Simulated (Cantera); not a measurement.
A perfectly stirred reactor is fed with 7.13 % C2H4, 19.5 % O2, 73.4 % N2, equivalence ratio 1.1, at 180000 Pa; it is adiabatic with a 600 K inlet, and is followed from long to short residence time, starting on the burning branch (τ in s: 0.34, 0.12, 0.039, 0.013, 0.0046, 0.0016, 0.00053, 0.00018, 6.2e-05).

Computed with Cantera and GRI-Mech 3.0 (53 species, 325 reactions). GRI-Mech 3.0 was tuned for natural gas; its chemistry of ethylene as a main component is partial and can be far from experiment.

One state of this run: T (K) = 2490; x C2H4 = 5.42e-6; x O2 = 0.00799; x OH = 0.00781; x NO2 = 3.51e-7; x CH2 = 8.25e-7; x CH4 = 3.04e-7; x H2O = 0.121. x: mole fraction; the columns are a selection and need not sum to one.

Question: Which value of τ (s) does it belong to?
A. 0.039
B. 0.0046
C. 0.013
D. 0.34

Answer: B, 0.0046
